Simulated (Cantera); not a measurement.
Feed: 1 mol CH3SiCl3, a varied amount of C2H2, 50 mol H2, held at 0.00570 bar.

Equilibrium computed with Cantera from the NASA thermochemical tables; the gas is ideal and each condensed phase is pure. Candidate condensed phases: C, C6H6, C7H8, C8H18, Si, SiC; 109 gas species. The feed counts by its element totals alone. The tables' values for SiCl3 are old estimates. Rates play no part.

Question: What condenses at these points (T in K, n(C2H2) in mol): (2375, 0.036); (2375, 0.008); (2475, 0.012); (1875, 0.0055); (1475, 0.0055); (1775, 0.025); (2475, 0.017)?

Answer: 
| T (K) | n(C2H2) in mol | condensed phases | Si condensed (%) |
|---|---|---|---|
| 2375 | 0.036 | C | 0.0 |
| 2375 | 0.008 | C | 0.0 |
| 2475 | 0.012 | gas only | 0.0 |
| 1875 | 0.0055 | SiC | 98.0 |
| 1475 | 0.0055 | C + SiC | 99.6 |
| 1775 | 0.025 | C + SiC | 98.7 |
| 2475 | 0.017 | gas only | 0.0 |
